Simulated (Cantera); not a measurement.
A Cantera script and what it prints.

```python
import numpy as np
import cantera as ct

gas_names = """
    F FO FO2 F2 F2O FS2F,fluorodisu H HF HOF HO2 HSO3F H2 H2F2 H2O H2O2 H2S H2SO4 H3F3 H4F4 H5F5 H6F6
    H7F7 O OH O2 O3 S SF SF2 SF3 SF4 SF5 SF6 SH SO SOF2 SO2 SO2F2 SO3 S2 S2F2,thiothiony S2O S8
""".split()
cond_names = """
    H2O(s) H2O(L) H2SO4(L) S(cr1) S(cr2) S(L)
""".split()


# ... load() reads the species with a 1 bar reference pressure and builds the phases ...
atoms = {
    'SF6': {'S': 1, 'F': 6},
    'H2': {'H': 2},
    'O2': {'O': 2},
}
top_T = {}  # K; cautious upper limits of use, not melting points


# ... equilibrate(T, P, feed) seeds the gas with the atoms and calls Mixture.equilibrate('TP', solver="vcs", rtol=1e-11, max_steps=5000) ...
results = []
T = 3073.15  # K
P = 530000  # Pa
for m in [0.61, 0.72, 0.85, 1, 1.2, 1.4, 1.6, 1.9, 2.3, 2.7, 3.2]:
    feed = {'SF6': 1, 'H2': 0.6, 'O2': m}  # mol
    mix = equilibrate(T, P, feed)
    results.append((T, P, feed, dict(zip(mix.species_names, mix.species_moles))))
    x = sorted(zip(gas.X, gas.species_names), reverse=True)
    print(f"T = {T:g} K  P = {P:g} Pa  n(O2) = {m:g} mol  gas = {mix.phase_moles(0):.4g} mol")
    print("   x: " + "  ".join(f"{s} {v:.3e}" for v, s in x if v > 1e-05))
    print("   condensed (mol): " + ("  ".join(f"{mix.phase(i).name} {mix.phase_moles(i):.4g}"
          for i in range(1, mix.n_phases) if mix.phase_moles(i) > 1e-12) or "none"))
```

Output:

```
T = 3073.15 K  P = 530000 Pa  n(O2) = 0.61 mol  gas = 6.567 mol
   x: F 6.576e-01  HF 1.827e-01  SO2 6.568e-02  SO 3.669e-02  SF2 2.175e-02  SF 1.532e-02  SOF2 4.992e-03  O2 4.196e-03  S 4.189e-03  O 4.070e-03  SF3 1.037e-03  S2 9.571e-04  F2 3.005e-04  S2F2,thiothiony 1.962e-04  S2O 8.672e-05  FO 8.086e-05  SF4 4.941e-05  SO2F2 3.019e-05  FS2F,fluorodisu 2.176e-05  H 1.428e-05  OH 1.311e-05
   condensed (mol): none
T = 3073.15 K  P = 530000 Pa  n(O2) = 0.72 mol  gas = 6.708 mol
   x: F 6.601e-01  HF 1.789e-01  SO2 7.830e-02  SO 3.402e-02  SF2 1.581e-02  SF 1.109e-02  O2 6.936e-03  O 5.233e-03  SOF2 4.664e-03  S 3.021e-03  SF3 7.568e-04  S2 4.978e-04  F2 3.028e-04  FO 1.044e-04  S2F2,thiothiony 1.028e-04  S2O 5.798e-05  SO2F2 3.626e-05  SF4 3.618e-05  OH 1.644e-05  H 1.393e-05  SO3 1.229e-05  FS2F,fluorodisu 1.140e-05
   condensed (mol): none
T = 3073.15 K  P = 530000 Pa  n(O2) = 0.85 mol  gas = 6.867 mol
   x: F 6.603e-01  HF 1.747e-01  SO2 9.097e-02  SO 2.973e-02  O2 1.226e-02  SF2 1.039e-02  SF 7.291e-03  O 6.957e-03  SOF2 4.077e-03  S 1.986e-03  SF3 4.977e-04  F2 3.029e-04  S2 2.151e-04  FO 1.388e-04  S2F2,thiothiony 4.445e-05  SO2F2 4.215e-05  S2O 3.331e-05  SF4 2.380e-05  OH 2.135e-05  SO3 1.898e-05  H 1.360e-05
   condensed (mol): none
T = 3073.15 K  P = 530000 Pa  n(O2) = 1 mol  gas = 7.041 mol
   x: F 6.559e-01  HF 1.704e-01  SO2 1.012e-01  SO 2.473e-02  O2 2.193e-02  O 9.305e-03  SF2 6.380e-03  SF 4.505e-03  SOF2 3.347e-03  S 1.235e-03  SF3 3.035e-04  F2 2.989e-04  FO 1.844e-04  S2 8.319e-05  SO2F2 4.628e-05  SO3 2.825e-05  OH 2.803e-05  S2O 1.723e-05  S2F2,thiothiony 1.697e-05  SF4 1.442e-05  H 1.335e-05
   condensed (mol): none
T = 3073.15 K  P = 530000 Pa  n(O2) = 1.2 mol  gas = 7.262 mol
   x: F 6.445e-01  HF 1.652e-01  SO2 1.081e-01  O2 3.952e-02  SO 1.967e-02  O 1.249e-02  SF2 3.651e-03  SF 2.623e-03  SOF2 2.571e-03  S 7.320e-04  F2 2.886e-04  FO 2.432e-04  SF3 1.707e-04  SO2F2 4.773e-05  SO3 4.051e-05  OH 3.713e-05  S2 2.922e-05  H 1.317e-05
   condensed (mol): none
T = 3073.15 K  P = 530000 Pa  n(O2) = 1.4 mol  gas = 7.476 mol
   x: F 6.302e-01  HF 1.604e-01  SO2 1.105e-01  O2 5.960e-02  SO 1.637e-02  O 1.534e-02  SF2 2.366e-03  SOF2 2.046e-03  SF 1.739e-03  S 4.961e-04  FO 2.920e-04  F2 2.760e-04  SF3 1.081e-04  SO3 5.083e-05  SO2F2 4.664e-05  OH 4.528e-05  S2 1.342e-05  H 1.308e-05
   condensed (mol): none
T = 3073.15 K  P = 530000 Pa  n(O2) = 1.6 mol  gas = 7.688 mol
   x: F 6.152e-01  HF 1.560e-01  SO2 1.107e-01  O2 8.024e-02  O 1.780e-02  SO 1.414e-02  SOF2 1.684e-03  SF2 1.678e-03  SF 1.263e-03  S 3.693e-04  FO 3.308e-04  F2 2.630e-04  SF3 7.488e-05  SO3 5.911e-05  OH 5.234e-05  SO2F2 4.454e-05  H 1.303e-05
   condensed (mol): none
T = 3073.15 K  P = 530000 Pa  n(O2) = 1.9 mol  gas = 8.004 mol
   x: F 5.930e-01  HF 1.499e-01  O2 1.107e-01  SO2 1.093e-01  O 2.090e-02  SO 1.189e-02  SOF2 1.315e-03  SF2 1.116e-03  SF 8.717e-04  FO 3.744e-04  S 2.644e-04  F2 2.443e-04  SO3 6.853e-05  OH 6.125e-05  SF3 4.800e-05  SO2F2 4.085e-05  H 1.299e-05
   condensed (mol): none
T = 3073.15 K  P = 530000 Pa  n(O2) = 2.3 mol  gas = 8.422 mol
   x: F 5.649e-01  O2 1.490e-01  HF 1.424e-01  SO2 1.061e-01  O 2.425e-02  SO 9.948e-03  SOF2 9.988e-04  SF2 7.304e-04  SF 5.989e-04  FO 4.139e-04  F2 2.217e-04  S 1.906e-04  SO3 7.719e-05  OH 7.088e-05  SO2F2 3.599e-05  SF3 2.993e-05  H 1.296e-05  FO2 1.232e-05
   condensed (mol): none
T = 3073.15 K  P = 530000 Pa  n(O2) = 2.7 mol  gas = 8.839 mol
   x: F 5.391e-01  O2 1.844e-01  HF 1.357e-01  SO2 1.025e-01  O 2.698e-02  SO 8.633e-03  SOF2 7.894e-04  SF2 5.189e-04  SF 4.458e-04  FO 4.394e-04  F2 2.019e-04  S 1.487e-04  SO3 8.292e-05  OH 7.873e-05  SO2F2 3.165e-05  SF3 2.029e-05  FO2 1.456e-05  H 1.293e-05
   condensed (mol): none
T = 3073.15 K  P = 530000 Pa  n(O2) = 3.2 mol  gas = 9.359 mol
   x: F 5.098e-01  O2 2.247e-01  HF 1.281e-01  SO2 9.783e-02  O 2.979e-02  SO 7.467e-03  SOF2 6.105e-04  FO 4.587e-04  SF2 3.635e-04  SF 3.303e-04  F2 1.806e-04  S 1.165e-04  SO3 8.740e-05  OH 8.680e-05  SO2F2 2.702e-05  FO2 1.678e-05  SF3 1.344e-05  H 1.292e-05
   condensed (mol): none
```

These are equilibrium values from Cantera (NASA tables, ideal gas, pure condensed phases), not measurements of a reactor. The tables' values for SOF2, SF3, S2F2 (SSF2), FS2F (FSSF) are old estimates; treat these amounts as uncertain.
